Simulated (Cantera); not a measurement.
Feed: 1 mol SiH₂Cl₂, a varied amount of C₂H₄, 1400 mol H₂, 0.014 mol C₃H₈, equilibrated at 0.00330 bar.

Equilibrium computed with Cantera from the NASA thermochemical tables; the gas is ideal and each condensed phase is pure. Candidate condensed phases: C, C₆H₆, C₇H₈, C₈H₁₈, Si, SiC; 109 gas species. Mutual solubility and eutectic melting of coexisting phases are not modelled. The tables' values for SiCl₃ are old estimates. The numbers say what is thermodynamically allowed, not how fast it happens.

What condenses at these points (T in K, n(C₂H₄) in mol): (1923, 0.078); (2223, 0.028); (1698, 0.078); (1323, 0.84); (2073, 0.6); (1623, 0.11); (1623, 0.11); (1998, 1.2)?


```
T (K)  n(C₂H₄) in mol  condensed phases  Si condensed (%)
-----  --------------  ----------------  ----------------
1923            0.078               SiC               3.0
2223            0.028          gas only               0.0
1698            0.078          Si + SiC              65.6
1323             0.84           C + SiC             100.0
2073              0.6          gas only               0.0
1623             0.11          Si + SiC              90.4
1623             0.11          Si + SiC              90.4
1998              1.2                 C               0.0
```
